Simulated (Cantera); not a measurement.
Charge: 1 mol SiC, 0.2 mol CO₂, 6.1 mol N₂, equilibrated at 120000 Pa.

Method: chemical equilibrium by Gibbs-energy minimisation in Cantera with the NASA 1993 tables (ideal gas, pure condensed phases). Candidate condensed phases: C, Si, SiC, SiO₂, Si₂N₂O, Si₃N₄; 34 gas species. N₂ is the only nitrogen source here; it is nearly inert below about 1500 K, so the nitride shown seldom forms there in practice. Mutual solubility and eutectic melting of coexisting phases are not modelled. Kinetics and transport are ignored.

log p: log10 of the partial pressure in bar; n: condensed amount in mol.

| T (K) | log p N₂ | log p CO | log p SiO | log p Si | log p SiN | n C(graphite) | n Si₂N₂O(s) | n Si₃N₄(s) | n SiC(s) |
|---|---|---|---|---|---|---|---|---|---|
| 1098 | 0.08 | -8.22 | <-11 | <-11 | <-11 | 1.20 | 0.400 | 0.0667 | 0 |
| 1248 | 0.08 | -6.33 | -11.61 | <-11 | <-11 | 1.20 | 0.400 | 0.0667 | 0 |
| 1398 | 0.08 | -4.86 | -9.00 | <-11 | <-11 | 1.20 | 0.400 | 0.0667 | 0 |
| 1548 | 0.08 | ? | ? | ? | -10.11 | 1.20 | 0.399 | 0.0673 | 0 |
| 1698 | 0.08 | -2.70 | -5.19 | -8.12 | -8.29 | 1.19 | 0.391 | 0.0728 | 0 |
| 1848 | 0.06 | -1.22 | ? | ? | -7.11 | ? | ? | 0 | 0.834 |
| 1998 | 0.05 | -1.22 | -2.32 | -5.17 | -5.73 | 0 | 0.0496 | 0 | 0.875 |

**Question.** Some entries are withheld; supply them.

**Answer.** 
- 1548, log p CO: -3.67
- 1548, log p SiO: -6.91
- 1548, log p Si: -10.17
- 1848, log p SiO: -3.42
- 1848, log p Si: -6.73
- 1848, n C(graphite): 0.0503
- 1848, n Si₂N₂O(s): 0.0821
